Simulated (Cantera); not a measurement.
Input: 1 mol CO, 0.21 mol NH₃, held at 1500 K and 0.488 Torr.

Cantera equilibrium calculation (NASA polynomials, part measured and part estimated; ideal gas, pure solids and liquids). Candidate condensed phases: C, C₆H₆, C₇H₈, C₈H₁₈, H₂O; 136 gas species. Rates play no part.

Base state: CO 0.704, H₂ 0.222, N₂ 0.0739, H 0.000325 (mole fractions); condensed: gas only.

Problem. What changes in the equilibrium state with this change: CO replaced by n-butane?

Solution. 
```tsv
species	before	after
H₂	0.222	0.980
N₂	0.0739	0.0193
H	0.000325	0.000683
CO	0.704	0
HCN	7.18e-6	0.000145
C(graphite), mol	0	4.00
```
